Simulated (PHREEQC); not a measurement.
Part of a PHREEQC output (ion-association model, wateq4f.dat) (species under 1e-09 mol/kgw left out):

```
Initial solution 1.

-----------------------------Solution composition------------------------------

	Elements           Molality       Moles

	Cl                2.500e-01   2.500e-01
	Cu(2)             3.200e-03   3.200e-03
	K                 2.500e-01   2.500e-01
	N(5)              1.300e-03   1.300e-03
	S(6)              3.200e-03   3.200e-03

----------------------------Description of solution----------------------------

                                       pH  =   3.013      Charge balance
                                       pe  =   4.000
                        Activity of water  =   0.991
                 Ionic strength (mol/kgw)  =   2.609e-01
                       Mass of water (kg)  =   1.000e+00
                 Total alkalinity (eq/kg)  =  -1.300e-03
                       Temperature (°C)  =  20.00
                  Electrical balance (eq)  =   7.020e-15
 Percent error, 100*(Cat-|An|)/(Cat+|An|)  =   0.00
                               Iterations  =   8
                                  Total H  = 1.110137e+02
                                  Total O  = 5.552292e+01

----------------------------Distribution of species----------------------------

                                               Log       Log       Log    mole V
   Species          Molality    Activity  Molality  Activity     Gamma  cm³/mol

   H+              1.231e-03   9.710e-04    -2.910    -3.013    -0.103      0.00
   H2O             5.551e+01   9.914e-01     1.744    -0.004     0.000     18.05
Cl            2.500e-01
   Cl-             2.495e-01   1.730e-01    -0.603    -0.762    -0.159     (0)
   CuCl+           4.218e-04   2.953e-04    -3.375    -3.530    -0.155     (0)
   CuCl2           2.446e-05   2.598e-05    -4.612    -4.585     0.026     (0)
   CuCl3-          2.081e-08   1.457e-08    -7.682    -7.836    -0.155     (0)
Cu(2)         3.200e-03
   Cu+2            2.666e-03   8.135e-04    -2.574    -3.090    -0.516     (0)
   CuCl+           4.218e-04   2.953e-04    -3.375    -3.530    -0.155     (0)
   CuSO4           8.739e-05   9.280e-05    -4.059    -4.032     0.026     (0)
   CuCl2           2.446e-05   2.598e-05    -4.612    -4.585     0.026     (0)
   CuCl3-          2.081e-08   1.457e-08    -7.682    -7.836    -0.155     (0)
   CuOH+           1.186e-08   8.305e-09    -7.926    -8.081    -0.155     (0)
K             2.500e-01
   K+              2.491e-01   1.728e-01    -0.604    -0.763    -0.159     (0)
   KSO4-           8.786e-04   6.428e-04    -3.056    -3.192    -0.136     (0)
N(5)          1.300e-03
   NO3-            1.300e-03   8.749e-04    -2.886    -3.058    -0.172     (0)
S(6)          3.200e-03
   SO4-2           2.165e-03   5.787e-04    -2.665    -3.238    -0.573     (0)
   KSO4-           8.786e-04   6.428e-04    -3.056    -3.192    -0.136     (0)
   CuSO4           8.739e-05   9.280e-05    -4.059    -4.032     0.026     (0)
   HSO4-           6.893e-05   4.910e-05    -4.162    -4.309    -0.147     (0)

------------------------------Saturation indices-------------------------------

  Phase               SI** log IAP   log K(293 K,   1 atm)

  Antlerite        -8.76     -0.47    8.29  Cu3(OH)4SO4
  Atacamite        -5.49      2.09    7.57  Cu2(OH)3Cl
  Brochantite     -12.88      2.46   15.34  Cu4(OH)6SO4
  Chalcanthite     -3.69     -6.35   -2.66  CuSO4:5H2O
  Cu(OH)2          -5.90      2.93    8.83  Cu(OH)2
  Cu2(OH)3NO3      -9.67     -0.21    9.46  Cu2(OH)3NO3
  CuOCuSO4        -15.37     -3.40   11.97  CuO:CuSO4
  CuSO4            -9.56     -6.33    3.24  CuSO4
  H2(g)           -14.03    -17.15   -3.13  H2
  H2O(g)           -1.65     -0.00    1.64  H2O
  Langite         -14.83      2.45   17.29  Cu4(OH)6SO4:H2O
  Melanothallite   -8.50     -4.61    3.88  CuCl2
  O2(g)           -56.87    -59.72   -2.85  O2
  Tenorite         -4.88      2.93    7.81  CuO

**For a gas, SI = log10(fugacity). Fugacity = pressure * phi / 1 atm.
  For ideal gases, phi = 1.
```

Q: What share of the S does its main species hold, and what mean charge does dissolved S carry?

A: SO4-2 holds 68 % of the S; over all its species the charge per S is -1.65.

This is a speciation only: nothing precipitates in the calculation. Complexes and solids missing from the database can't appear. Rows of some solids may be left out of the saturation table. The pe isn't typed and stays at its default of 4, so the indices of metals, sulfur and redox gases mean little.
